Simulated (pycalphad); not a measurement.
An equivalent pycalphad script:

```python
from pycalphad import Database, equilibrium, calculate, variables as v
import numpy as np
db = Database('COST507.tdb')
comps = ['AL', 'N', 'VA']
phases = ['ALN', 'FCC_A1', 'GAS', 'LIQUID']
eq = equilibrium(db, comps, phases, {v.X('N'): 0.438, v.T: np.arange(2900, 499, -40), v.P: 101325, v.N: 1}, output=['HM', 'SM'])
```

CALPHAD calculation (pycalphad, COST 507 light-alloy database (1999)), 1 atm. The database dates from 1999; later assessments differ in places, in temperatures and in the compounds included. Phase fractions are per mole of atoms. Diffusion is slow at the low end, where real alloys seldom reach equilibrium.

Results at three of the temperatures:

```
T = 2460.00 K, P = 101325 Pa, N = 1 mol of atoms
G = -239714 J/mol, H = -84342 J/mol, S = 63.16 J/(mol K)  (SER reference)
chemical potentials (J/mol): Al -174150, N -323840
phase             fraction      x(Al)       x(N)
ALN                 0.8756     0.5000     0.5000
LIQUID              0.1244     0.9985     0.0015
```

```
T = 1820.00 K, P = 101325 Pa, N = 1 mol of atoms
G = -201695 J/mol, H = -101114 J/mol, S = 55.26 J/(mol K)  (SER reference)
chemical potentials (J/mol): Al -111632, N -317255
phase             fraction      x(Al)       x(N)
ALN                 0.8758     0.5000     0.5000
LIQUID              0.1242     0.9990   0.000996
```

```
T = 1220.00 K, P = 101325 Pa, N = 1 mol of atoms
G = -171440 J/mol, H = -116612 J/mol, S = 44.94 J/(mol K)  (SER reference)
chemical potentials (J/mol): Al -59595, N -314948
phase             fraction      x(Al)       x(N)
ALN                 0.8759     0.5000     0.5000
LIQUID              0.1241     0.9995   0.000483
```

Changes of the phase set, refined by bisection:

```tsv
T (K)	phases above	phases below
2724.4	GAS	GAS + LIQUID
2707.8	GAS + LIQUID	ALN + LIQUID
933.3	ALN + LIQUID	ALN + FCC_A1
```

Database names, with the compositions (at.%) that they take in these runs: ALN: Al 50 N 50. FCC_A1 is fcc.
